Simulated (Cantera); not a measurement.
Input (Python, Cantera) and output of one run.

```python
import numpy as np
import cantera as ct

gas_names = """
    H2O H2 VO2 H2O2 O3
""".split()
cond_names = """
    VO(s) VO(L) V2O4(I) V2O4(II) V2O4(L) V2O3(s) V2O3(L)
""".split()


# ... load() reads the species with a 1 bar reference pressure and builds the phases ...
species = {s.name: s for s in load("nasa_gas.yaml", gas_names) + load("nasa_condensed.yaml", cond_names)}
# Each term lists the table entries of one substance; the one whose range holds T is used.
reactions = {
    '2 VO + 2 H2O(g) = V2O4 + 2 H2(g)':
        [(-2, ['VO(s)', 'VO(L)']), (-2, ['H2O']), (1, ['V2O4(I)', 'V2O4(II)', 'V2O4(L)']), (2, ['H2'])],
    '2 VO2(g) + H2O(g) = H2O2(g) + V2O3':
        [(-2, ['VO2']), (-1, ['H2O']), (1, ['H2O2']), (1, ['V2O3(s)', 'V2O3(L)'])],
    '6 VO2(g) = O3(g) + 3 V2O3':
        [(-6, ['VO2']), (1, ['O3']), (3, ['V2O3(s)', 'V2O3(L)'])],
}


def pick(names, T):
    return next(species[n] for n in names if species[n].thermo.min_temp <= T <= species[n].thermo.max_temp)


results = []
for label, terms in reactions.items():
    print(label)
    print("     T/K   dH/kJ  dS/(J/K)   dG/kJ   log10 K")
    for T in [575, 625, 675, 725, 775, 825, 875, 925, 975]:
        used = [(nu, pick(names, T)) for nu, names in terms]
        dH = sum(nu * s.thermo.h(T) for nu, s in used) / 1e6
        dS = sum(nu * s.thermo.s(T) for nu, s in used) / 1e3
        dG = dH - T * dS / 1e3
        logK = -dG * 1e6 / (ct.gas_constant * T * np.log(10))
        results.append((label, T, dH, dS, dG, logK, [s.name for _, s in used]))
        print(f"{T:8g} {dH:8.1f} {dS:8.1f} {dG:8.1f} {logK:8.2f}")
```

Output:

```
2 VO + 2 H2O(g) = V2O4 + 2 H2(g)
     T/K   dH/kJ  dS/(J/K)   dG/kJ   log10 K
     575    -64.0    -48.2    -36.2     3.29
     625    -62.6    -46.0    -33.9     2.83
     675    -61.3    -43.9    -31.6     2.45
     725    -60.0    -42.1    -29.5     2.12
     775    -58.8    -40.5    -27.4     1.85
     825    -57.7    -39.1    -25.4     1.61
     875    -56.6    -37.8    -23.5     1.40
     925    -55.6    -36.6    -21.7     1.22
     975    -54.6    -35.7    -19.8     1.06
2 VO2(g) + H2O(g) = H2O2(g) + V2O3
     T/K   dH/kJ  dS/(J/K)   dG/kJ   log10 K
     575   -638.3   -364.2   -428.9    38.96
     625   -636.3   -360.9   -410.8    34.33
     675   -634.3   -357.7   -392.8    30.40
     725   -632.2   -354.7   -375.0    27.02
     775   -630.0   -351.9   -357.3    24.08
     825   -627.9   -349.2   -339.8    21.51
     875   -625.7   -346.6   -322.4    19.25
     925   -623.4   -344.0   -305.2    17.23
     975   -621.1   -341.6   -288.0    15.43
6 VO2(g) = O3(g) + 3 V2O3
     T/K   dH/kJ  dS/(J/K)   dG/kJ   log10 K
     575  -2088.1   -986.5  -1520.9   138.16
     625  -2082.1   -976.4  -1471.9   123.01
     675  -2076.1   -967.1  -1423.3   110.14
     725  -2070.0   -958.4  -1375.1    99.07
     775  -2063.8   -950.2  -1327.4    89.47
     825  -2057.6   -942.4  -1280.1    81.05
     875  -2051.3   -934.9  -1233.2    73.62
     925  -2044.8   -927.8  -1186.6    67.01
     975  -2038.2   -920.8  -1140.4    61.10
```

Source: NASA polynomial tables (part measured, part estimated), evaluated in Cantera. VO: taken at fixed stoichiometry. Condensed species are held in their standard states even where they would react or evaporate.
